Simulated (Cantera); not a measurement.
An adiabatic, constant-pressure homogeneous reactor starts with C2H4 : O2 : N2 = 1 : 3.61 : 13.6 (molar parts), at 1200 K and 1.01 bar. Integrator tolerance rtol = 1e-08.

Cantera simulation using GRI-Mech 3.0 (53 species, 325 reactions); the numbers are that mechanism's predictions, not measurements. GRI-Mech 3.0 was tuned for natural gas; its chemistry of ethylene as a main component is partial and can be far from experiment.

Problem. What does this change do: initial temperature 1200 to 1575 K?

Solution. 
```
quantity                                                            before                                  after
---------------------------------  ---------------------------------------  -------------------------------------
time of steepest temperature rise                                 0.400 ms                                27.0 µs
temperature at 3.00 s                                               2634 K                                 2775 K
equilibrium temperature                                             2634 K                                 2775 K
x(C2H4) at 3.00 s                    <1e-12 (gas-phase equilibrium <1e-12)  <1e-12 (gas-phase equilibrium <1e-12)
x(O2) at 3.00 s                      0.0385 (gas-phase equilibrium 0.0385)  0.0417 (gas-phase equilibrium 0.0417)
x(CO) at 3.00 s                      0.0288 (gas-phase equilibrium 0.0288)  0.0422 (gas-phase equilibrium 0.0422)
x(CH2CO) at 3.00 s                   <1e-12 (gas-phase equilibrium <1e-12)  <1e-12 (gas-phase equilibrium <1e-12)
x(CO2) at 3.00 s                     0.0783 (gas-phase equilibrium 0.0783)  0.0632 (gas-phase equilibrium 0.0632)
x(O) at 3.00 s                     0.00532 (gas-phase equilibrium 0.00532)  0.0100 (gas-phase equilibrium 0.0100)
```

Problem. What does this change do: initial temperature 1200 to 973 K?

Solution. 
| quantity | before | after |
|---|---|---|
| time of steepest temperature rise | 0.400 ms | 0.513 s |
| temperature at 3.00 s | 2634 K | 2539 K |
| equilibrium temperature | 2634 K | 2539 K |
| x(C2H4) at 3.00 s | <1e-12 (gas-phase equilibrium <1e-12) | <1e-12 (gas-phase equilibrium <1e-12) |
| x(O2) at 3.00 s | 0.0385 (gas-phase equilibrium 0.0385) | 0.0363 (gas-phase equilibrium 0.0363) |
| x(CO) at 3.00 s | 0.0288 (gas-phase equilibrium 0.0288) | 0.0207 (gas-phase equilibrium 0.0207) |
| x(CH2CO) at 3.00 s | <1e-12 (gas-phase equilibrium <1e-12) | <1e-12 (gas-phase equilibrium <1e-12) |
| x(CO2) at 3.00 s | 0.0783 (gas-phase equilibrium 0.0783) | 0.0872 (gas-phase equilibrium 0.0872) |
| x(O) at 3.00 s | 0.00532 (gas-phase equilibrium 0.00532) | 0.00334 (gas-phase equilibrium 0.00334) |
Below about 1000 K GRI-Mech 3.0 lacks low-temperature oxidation paths.
